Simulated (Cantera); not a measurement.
A counterflow diffusion flame at 101000 Pa, nozzles 20 mm apart: fuel side 68.5 % C₂H₆, 31.5 % N₂ at 598 K, oxidiser side 19.0 % O₂, 81.0 % N₂ at 600 K, fuel mass flux 1.2 times the oxidiser's; mixture-averaged transport, no radiation.

Cantera simulation using GRI-Mech 3.0 (53 species, 325 reactions); the numbers are that mechanism's predictions, not measurements. GRI-Mech 3.0 has no aromatics or soot, which form on the fuel side of real flames. The maximum strain rate includes the flame's own expansion and is several times the mean.

x: mole fraction; the columns are a selection and need not sum to one.

| oxidiser flux (kg/m²/s) | max strain (1/s) | mean strain (1/s) | T max (K) | peak x OH | peak x H | peak x NO | peak x CO | peak x C₂H₂ |
|---|---|---|---|---|---|---|---|---|
| 0.25 | 231 | 46.4 | 2036 | 0.00684 | 0.00435 | 0.000237 | 0.0553 | 0.0359 |
| 0.37 | 331 | 68.7 | 2012 | 0.00679 | 0.00468 | 0.000218 | 0.0551 | 0.0338 |
| 0.53 | 461 | 98.4 | 1991 | 0.00671 | 0.00497 | 0.000197 | 0.0551 | 0.0318 |
| 0.78 | 657 | 145 | 1970 | 0.00660 | 0.00527 | 0.000174 | 0.0553 | 0.0296 |
| 1.1 | 899 | 204 | 1947 | 0.00640 | 0.00547 | 0.000149 | 0.0557 | 0.0274 |
| 1.6 | ? | 297 | 1919 | 0.00609 | 0.00559 | ? | 0.0565 | ? |
| 2.4 | ? | 446 | 1881 | ? | 0.00553 | ? | 0.0581 | ? |

Problem. Complete the blanks.

Solution. 
- 1.6, max strain (1/s): 1270
- 1.6, peak x NO: 0.000119
- 1.6, peak x C₂H₂: 0.0245
- 2.4, max strain (1/s): 1830
- 2.4, peak x OH: 0.00557
- 2.4, peak x NO: 8.30e-5
- 2.4, peak x C₂H₂: 0.0207
